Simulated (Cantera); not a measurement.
Feed: 1 mol TEOS, 0.34 mol N2O, 37 mol N2.

These are equilibrium values from Cantera (NASA tables, ideal gas, pure condensed phases), not measurements of a reactor. Candidate condensed phases: C, C6H6, C7H8, C8H18, H2O, Si, SiC, SiO2, Si2N2O, Si3N4; 151 gas species. The feed counts by its element totals alone. Mutual solubility and eutectic melting of coexisting phases are not modelled. Equilibrium is a limit: real reactors are often held back by kinetics, nucleation or transport.

Stable condensed phases, one row left out:

```
T in K \ P in Pa
              5     17     59    210    710   2400   8400  29000 100000
   1873       A      A      A      A      A      A      A      A      A
   1848       A      A      A      A      A      A      A      A      A
   1798       A      A      A      A      A      A      A      A      B
   1773       A      A      A      A      A      A      A      A      B
   1748       A      A      A      A      A      A      A      A      B
   1723       A      A      A      A      A      A      A      B      B
   1698       A      A      A      A      A      A      A      B      B
   1673       A      A      A      A      A      A      A      B      B
   1648       A      A      A      A      A      A      B      B      B
   1623       A      A      A      A      A      A      B      B      B
   1598       A      A      A      A      A      A      B      B      B
   1573       A      A      A      A      A      C      B      B      B
```

A: C + SiC; B: C + Si2N2O; C: C + SiC + Si2N2O.

Question: Give the row for 1823 K.

Answer: 5: C + SiC; 17: C + SiC; 59: C + SiC; 210: C + SiC; 710: C + SiC; 2400: C + SiC; 8400: C + SiC; 29000: C + SiC; 100000: C + Si2N2O.
